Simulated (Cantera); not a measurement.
Source: NASA polynomial tables (part measured, part estimated), evaluated in Cantera. Values are per mole of reaction as written; species without (g) are pure solids or liquids, kept so even where they would boil at 1 bar.

3 Sr + 2 NF3(g) → 3 SrF2 + 2 N(g), with ΔH° = -2443.2 kJ and ΔS° = -132.5 J/K at 300 K.

Question: How far is the shortcut ΔG° ≈ ΔH°(300 K) − T·ΔS°(300 K) from the full temperature-dependent value at 498, 598, 698, 798, 898, 998, 1098, 1198, 1298, 1398, 1498 K?

Answer: 
```json
[
 {"T (K)": "498", "shortcut (kJ)": "-2377.3", "full (kJ)": "-2380.5", "difference (kJ)": "3.2", "difference in log10 K": "-0.34", "condensed phases": "Sr(s), SrF2(s)"},
 {"T (K)": "598", "shortcut (kJ)": "-2364.0", "full (kJ)": "-2370.6", "difference (kJ)": "6.6", "difference in log10 K": "-0.58", "condensed phases": "Sr(s), SrF2(s)"},
 {"T (K)": "698", "shortcut (kJ)": "-2350.8", "full (kJ)": "-2361.5", "difference (kJ)": "10.7", "difference in log10 K": "-0.80", "condensed phases": "Sr(s), SrF2(s)"},
 {"T (K)": "798", "shortcut (kJ)": "-2337.5", "full (kJ)": "-2352.9", "difference (kJ)": "15.4", "difference in log10 K": "-1.01", "condensed phases": "Sr(s), SrF2(s)"},
 {"T (K)": "898", "shortcut (kJ)": "-2324.3", "full (kJ)": "-2344.6", "difference (kJ)": "20.3", "difference in log10 K": "-1.18", "condensed phases": "Sr(s), SrF2(s)"},
 {"T (K)": "998", "shortcut (kJ)": "-2311.0", "full (kJ)": "-2336.6", "difference (kJ)": "25.5", "difference in log10 K": "-1.34", "condensed phases": "Sr(s), SrF2(s)"},
 {"T (K)": "1098", "shortcut (kJ)": "-2297.8", "full (kJ)": "-2327.6", "difference (kJ)": "29.8", "difference in log10 K": "-1.42", "condensed phases": "Sr(l), SrF2(s)"},
 {"T (K)": "1198", "shortcut (kJ)": "-2284.5", "full (kJ)": "-2318.1", "difference (kJ)": "33.5", "difference in log10 K": "-1.46", "condensed phases": "Sr(l), SrF2(s)"},
 {"T (K)": "1298", "shortcut (kJ)": "-2271.3", "full (kJ)": "-2309.1", "difference (kJ)": "37.8", "difference in log10 K": "-1.52", "condensed phases": "Sr(l), SrF2(s)"},
 {"T (K)": "1398", "shortcut (kJ)": "-2258.0", "full (kJ)": "-2301.0", "difference (kJ)": "43.0", "difference in log10 K": "-1.61", "condensed phases": "Sr(l), SrF2(s)"},
 {"T (K)": "1498", "shortcut (kJ)": "-2244.8", "full (kJ)": "-2294.1", "difference (kJ)": "49.3", "difference in log10 K": "-1.72", "condensed phases": "Sr(l), SrF2(s)"}
]
```
The shortcut ignores heat capacities and the phase changes listed.
